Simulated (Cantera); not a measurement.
Standard-state values (1 bar) from the NASA 1993 polynomials, evaluated with Cantera. Values are per mole of reaction as written; species without (g) are pure solids or liquids, kept so even where they would boil at 1 bar. NbO: taken at fixed stoichiometry.

NbO + NO₂(g) ⇌ NO(g) + NbO₂, with ΔH° = -318.2 kJ and ΔS° = -20.9 J/K at 300 K.

Task: How far is the shortcut ΔG° ≈ ΔH°(300 K) − T·ΔS°(300 K) from the full temperature-dependent value at 1075, 1175, 1275, 1375, 1475, 1575, 1675, 1775, 1875 K?

Result: 
| T (K) | shortcut (kJ) | full (kJ) | difference (kJ) | difference in log10 K |
|---|---|---|---|---|
| 1075 | -295.7 | -301.6 | 5.9 | -0.29 |
| 1175 | -293.6 | -301.3 | 7.6 | -0.34 |
| 1275 | -291.5 | -301.1 | 9.6 | -0.39 |
| 1375 | -289.5 | -301.1 | 11.6 | -0.44 |
| 1475 | -287.4 | -301.1 | 13.7 | -0.49 |
| 1575 | -285.3 | -301.1 | 15.8 | -0.53 |
| 1675 | -283.2 | -301.2 | 18.0 | -0.56 |
| 1775 | -281.1 | -301.3 | 20.2 | -0.59 |
| 1875 | -279.0 | -301.4 | 22.4 | -0.62 |
The shortcut ignores the heat-capacity change of the reaction.
